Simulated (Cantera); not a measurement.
What does this Cantera script print?

```python
import numpy as np
import cantera as ct

gas = ct.Solution("gri30.yaml")
gas.TPX = 300, 1000000, {'C2H6': 1, 'O2': 4.61, 'N2': 17.3}
flame = ct.FreeFlame(gas, width=0.008)
flame.set_refine_criteria(ratio=3, slope=0.08, curve=0.16)
flame.transport_model = "mixture-averaged"
flame.solve(loglevel=0, auto=True)
z, T = flame.grid, flame.T
thick = (T[-1] - T[0]) / np.gradient(T, z).max()
show = ['C2H6', 'O2', 'CH3', 'OH', 'CO', 'H']
print(f"laminar burning velocity  {flame.velocity[0] * 100:.3f} cm/s")
print(f"burnt temperature         {T[-1]:.1f} K")
print(f"thermal thickness         {thick * 1e3:.4f} mm")
print(f"grid points               {len(z)}")
z0 = z[flame.heat_release_rate.argmax()]
print(f"{'z/mm':>9s}{'T/K':>9s}{'u/(m/s)':>9s}" + "".join(f"{s:>11s}" for s in show))
rows = []
for k in (-3, -2, -1.5, -1, -0.5, -0.25, 0, 0.25, 0.5, 1, 2, 4, 8):
    zz = z0 + k * thick
    rows.append([k * thick, np.interp(zz, z, T), np.interp(zz, z, flame.velocity),
                 *(np.interp(zz, z, flame.X[gas.species_index(s)]) for s in show)])
    print(f"{rows[-1][0] * 1e3:9.3f}{rows[-1][1]:9.1f}{rows[-1][2]:9.3f}" + "".join(f"{x:11.3e}" for x in rows[-1][3:]))
```

Result:

```
laminar burning velocity  13.032 cm/s
burnt temperature         1989.6 K
thermal thickness         0.0931 mm
grid points               147
     z/mm      T/K  u/(m/s)       C2H6         O2        CH3         OH         CO          H
   -0.279    300.6    0.131  4.364e-02  2.011e-01 -5.920e-16  1.855e-16  7.856e-06  1.098e-20
   -0.186    305.1    0.133  4.359e-02  2.007e-01  1.515e-14  1.369e-14  7.017e-05  2.044e-19
   -0.140    326.9    0.142  4.334e-02  1.989e-01  2.528e-13  4.905e-13  3.963e-04  1.296e-17
   -0.093    452.7    0.198  4.113e-02  1.883e-01  3.419e-11  2.007e-11  2.456e-03  9.368e-15
   -0.047    905.3    0.403  2.779e-02  1.473e-01  3.371e-07  3.106e-08  1.100e-02  1.099e-08
   -0.023   1286.1    0.578  1.201e-02  1.098e-01  6.080e-05  2.201e-05  1.921e-02  1.228e-05
    0.000   1666.4    0.752  4.062e-04  7.149e-02  2.314e-04  8.331e-04  2.531e-02  2.763e-04
    0.023   1833.5    0.823  1.459e-07  5.572e-02  8.948e-06  2.433e-03  1.623e-02  3.419e-04
    0.047   1901.1    0.850  3.150e-11  5.093e-02  2.346e-07  2.587e-03  8.703e-03  2.132e-04
    0.093   1954.8    0.870  3.856e-16  4.794e-02  5.101e-10  2.025e-03  3.161e-03  7.144e-05
    0.186   1981.1    0.881  1.414e-21  4.681e-02  8.348e-13  1.279e-03  8.272e-04  1.441e-05
    0.373   1988.6    0.884  1.946e-24  4.657e-02  2.244e-13  9.117e-04  2.296e-04  4.388e-06
    0.745   1989.5    0.884  2.792e-25  4.655e-02  1.095e-13  8.557e-04  1.544e-04  3.460e-06
```

Detailed kinetics in Cantera: GRI-Mech 3.0 (53 species, 325 reactions). Burning velocities carry a grid error of a few per cent, more on coarse grids.
